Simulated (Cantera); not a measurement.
Feed: 1 mol acetone, 1.4 mol H2O, 21 mol N2, at 2750 K and 10.0 Torr.

Method: chemical equilibrium by Gibbs-energy minimisation in Cantera with the NASA 1993 tables (ideal gas, pure condensed phases). Candidate condensed phases: C, C6H6, C7H8, C8H18, H2O; 136 gas species. The feed counts by its element totals alone. Equilibrium is a limit: real reactors are often held back by kinetics, nucleation or transport.

Base state: N2 0.689, H 0.149, CO 0.0797, H2 0.0634, HCN 0.0134, CN 0.00250, HNC 0.00203, C2H2 (acetylene) 0.000468 (mole fractions); condensed: gas only.

Question: What changes in the equilibrium state with this change: pressure from 10.0 Torr to 1280 Torr?

Answer: 
```tsv
species	before	after
N2	0.689	0.738
H2	0.0634	0.136
CO	0.0797	0.0855
H	0.149	0.0194
HCN	0.0134	0.0170
C3	0.000170	7.89e-7
C2	3.21e-5	1.77e-7
C	0.000145	9.55e-7
CN	0.00250	0.000192
C2H	0.000128	1.17e-5
```

Question: What changes in the equilibrium state with this change: pressure from 10.0 Torr to 900 Torr?

Answer: 
```tsv
species	before	after
N2	0.689	0.737
H2	0.0634	0.134
CO	0.0797	0.0853
H	0.149	0.0229
HCN	0.0134	0.0170
C3	0.000170	1.13e-6
C2	3.21e-5	2.54e-7
```
